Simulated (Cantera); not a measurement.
# Reactions in the system Cl-H-Pb

Standard-state values (1 bar) from the NASA 1993 polynomials, evaluated with Cantera. Values are per mole of reaction as written; species without (g) are pure solids or liquids, kept so even where they would boil at 1 bar.

2 H(g) + PbCl₂ = Pb(g) + 2 HCl(g)

| T (K) | ΔH° (kJ) | ΔS° (J/K) | ΔG° (kJ) | log10 K | condensed phases |
|---|---|---|---|---|---|
| 425 | -71.3 | 169.1 | -143.1 | 17.59 | PbCl₂(s) |
| 525 | -75.7 | 159.7 | -159.6 | 15.87 | PbCl₂(s) |
| 625 | -80.4 | 151.5 | -175.1 | 14.63 | PbCl₂(s) |
| 725 | -85.3 | 144.2 | -189.9 | 13.68 | PbCl₂(s) |
| 825 | -113.3 | 108.1 | -202.5 | 12.82 | PbCl₂(l) |
| 925 | -120.3 | 100.1 | -212.9 | 12.02 | PbCl₂(l) |
| 1025 | -127.3 | 92.9 | -222.6 | 11.34 | PbCl₂(l) |
| 1125 | -134.1 | 86.6 | -231.5 | 10.75 | PbCl₂(l) |
| 1225 | -140.8 | 80.9 | -239.9 | 10.23 | PbCl₂(l) |
| 1325 | -147.4 | 75.7 | -247.7 | 9.77 | PbCl₂(l) |
| 1425 | -153.9 | 71.0 | -255.0 | 9.35 | PbCl₂(l) |
